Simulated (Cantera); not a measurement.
**Si + O2 + H2 + N2O (thermal oxidation and active oxidation of silicon)**

Feed: 1 mol Si, 0.94 mol O2, 720 mol H2, 0.022 mol N2O.

Method: chemical equilibrium by Gibbs-energy minimisation in Cantera with the NASA 1993 tables (ideal gas, pure condensed phases). Candidate condensed phases: H2O, Si, SiO2, Si2N2O, Si3N4; 35 gas species. Mutual solubility and eutectic melting of coexisting phases are not modelled. The tables hold silica as quartz up to 1696 K and as liquid above; real silica turns to tridymite and cristobalite and melts near 1996 K. The numbers say what is thermodynamically allowed, not how fast it happens.

### Question
Map the stable condensed phases over T = 1273, 1348, 1423, 1498, 1573, 1648, 1723, 1798, 1873, 1948, 2023 K and P in Pa = 0.10, 0.50, 2.5, 13, 63, 320, 1600, 7900, 40000, 200000, 1000000.

### Answer
```
T in K \ P in Pa
            0.10    0.50     2.5      13      63     320    1600    7900   40000  200000 1000000
   2023        A       A       A       A       A       A       A       A       A       A       A
   1948        A       A       A       A       A       A       A       A       A       A       A
   1873        A       A       A       A       A       A       A       A       A       A       B
   1798        A       A       A       A       A       A       A       A       A       B       B
   1723        A       A       A       A       A       A       A       A       B       B       B
   1648        A       A       A       A       A       A       A       B       B       B       C
   1573        A       A       A       A       A       A       B       B       B       B       C
   1498        A       A       A       A       A       B       B       B       B       C       C
   1423        A       A       A       B       B       B       B       B       C       C       D
   1348        A       A       B       B       B       B       B       C       C       D       D
   1273        B       B       B       B       B       C       C       C       D       D       D
```
A: gas only; B: SiO2; C: SiO2 + Si2N2O; D: Si + SiO2 + Si2N2O.
